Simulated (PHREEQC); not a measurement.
Part of a PHREEQC output (ion-association model, phreeqc.dat) (species under 1e-09 mol/kgw left out):

```
Initial solution 1.

-----------------------------Solution composition------------------------------

	Elements           Molality       Moles

	Na                7.800e-01   7.800e-01
	S(6)              3.900e-01   3.900e-01

----------------------------Description of solution----------------------------

                                       pH  =   6.714      Charge balance
                                       pe  =   4.000
    Specific Conductance (µS/cm,  70°C)  = 79161
                        Density (g/cm³)  =   1.04497
                               Volume (L)  =   1.00997
                        Activity of water  =   0.983
                 Ionic strength (mol/kgw)  =   8.481e-01
                       Mass of water (kg)  =   1.000e+00
                 Total alkalinity (eq/kg)  =  -5.298e-14
                       Temperature (°C)  =  70.00
                           Pressure (atm)  = 500.00
                  Electrical balance (eq)  =   3.059e-10
 Percent error, 100*(Cat-|An|)/(Cat+|An|)  =   0.00
                               Iterations  =   6
                                  Total H  = 1.110124e+02
                                  Total O  = 5.706622e+01

----------------------------Distribution of species----------------------------

                                               Log       Log       Log    mole V
   Species          Molality    Activity  Molality  Activity     Gamma  cm³/mol

   OH-             2.094e-06   1.205e-06    -5.679    -5.919    -0.240     -3.52
   H+              2.618e-07   1.931e-07    -6.582    -6.714    -0.132      0.00
   H2O             5.551e+01   9.828e-01     1.744    -0.008     0.000     18.04
Na            7.800e-01
   Na+             6.191e-01   4.368e-01    -0.208    -0.360    -0.151      2.04
   NaSO4-          1.609e-01   1.046e-01    -0.793    -0.981    -0.187     18.00
S(6)          3.900e-01
   SO4-2           2.291e-01   3.474e-02    -0.640    -1.459    -0.819     19.94
   NaSO4-          1.609e-01   1.046e-01    -0.793    -0.981    -0.187     18.00
   HSO4-           1.832e-06   1.383e-06    -5.737    -5.859    -0.122     41.22

------------------------------Saturation indices-------------------------------

  Phase               SI** log IAP   log K(343 K, 500 atm)

  H2(g)           -21.61    -24.97   -3.35  H2
  H2O(g)           -0.38     -0.01    0.38  H2O
  O2(g)           -26.92    -30.25   -3.33  O2

**For a gas, SI = log10(fugacity). Fugacity = pressure * phi / 1 atm.
  For ideal gases, phi = 1.
```

What share of the Na does its main species hold, and what mean charge does dissolved Na carry?

Na+ holds 79 % of the Na; over all its species the charge per Na is 0.59.

No solid was allowed to form. Ionic strength above about 0.7 mol/kgw puts this run outside the model's range. Under pressure, the constants of complexes without a molar volume in the database are unreliable. At this temperature some constants are extrapolated from 25 °C, and those without enthalpy data are left unchanged. Rows of some solids may be left out of the saturation table. The pe isn't typed and stays at its default of 4, so the indices of metals, sulfur and redox gases mean little. Solids whose constants lack an enthalpy keep their 25 °C log K in the table. Solids without a molar volume get a wrong pressure term in the table.
